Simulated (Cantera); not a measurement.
A Cantera script and what it prints.

```python
import numpy as np
import cantera as ct

gas_names = """
    AL2O O AL CO2
""".split()
cond_names = """
    AL2O3(a) AL2O3(L) C(gr)
""".split()


# ... load() reads the species with a 1 bar reference pressure and builds the phases ...
species = {s.name: s for s in load("nasa_gas.yaml", gas_names) + load("nasa_condensed.yaml", cond_names)}
# Each term lists the table entries of one substance; the one whose range holds T is used.
reactions = {
    'Al2O(g) + 2 O(g) = Al2O3':
        [(-1, ['AL2O']), (-2, ['O']), (1, ['AL2O3(a)', 'AL2O3(L)'])],
    '2 Al2O3 + 3 C = 4 Al(g) + 3 CO2(g)':
        [(-2, ['AL2O3(a)', 'AL2O3(L)']), (-3, ['C(gr)']), (4, ['AL']), (3, ['CO2'])],
}


def pick(names, T):
    return next(species[n] for n in names if species[n].thermo.min_temp <= T <= species[n].thermo.max_temp)


results = []
for label, terms in reactions.items():
    print(label)
    print("     T/K   dH/kJ  dS/(J/K)   dG/kJ   log10 K")
    for T in [400, 500, 600, 700, 800, 900, 1000, 1100]:
        used = [(nu, pick(names, T)) for nu, names in terms]
        dH = sum(nu * s.thermo.h(T) for nu, s in used) / 1e6
        dS = sum(nu * s.thermo.s(T) for nu, s in used) / 1e3
        dG = dH - T * dS / 1e3
        logK = -dG * 1e6 / (ct.gas_constant * T * np.log(10))
        results.append((label, T, dH, dS, dG, logK, [s.name for _, s in used]))
        print(f"{T:8g} {dH:8.1f} {dS:8.1f} {dG:8.1f} {logK:8.2f}")
```

Result:

```
Al2O(g) + 2 O(g) = Al2O3
     T/K   dH/kJ  dS/(J/K)   dG/kJ   log10 K
     400  -2029.8   -526.2  -1819.3   237.57
     500  -2029.5   -525.6  -1766.7   184.56
     600  -2028.5   -523.8  -1714.2   149.23
     700  -2027.1   -521.7  -1661.9   124.01
     800  -2025.4   -519.5  -1609.9   105.11
     900  -2023.5   -517.2  -1558.0    90.42
    1000  -2021.3   -514.9  -1506.4    78.69
    1100  -2019.0   -512.7  -1455.1    69.09
2 Al2O3 + 3 C = 4 Al(g) + 3 CO2(g)
     T/K   dH/kJ  dS/(J/K)   dG/kJ   log10 K
     400   3489.2   1179.4   3017.5  -394.03
     500   3486.2   1172.8   2899.8  -302.94
     600   3481.8   1164.7   2783.0  -242.27
     700   3476.4   1156.5   2666.9  -199.00
     800   3470.5   1148.5   2551.6  -166.60
     900   3464.1   1141.0   2437.2  -141.45
    1000   3457.4   1134.0   2323.4  -121.36
    1100   3450.5   1127.4   2210.4  -104.96
```

Source: NASA polynomial tables (part measured, part estimated), evaluated in Cantera. Condensed species are held in their standard states even where they would react or evaporate.
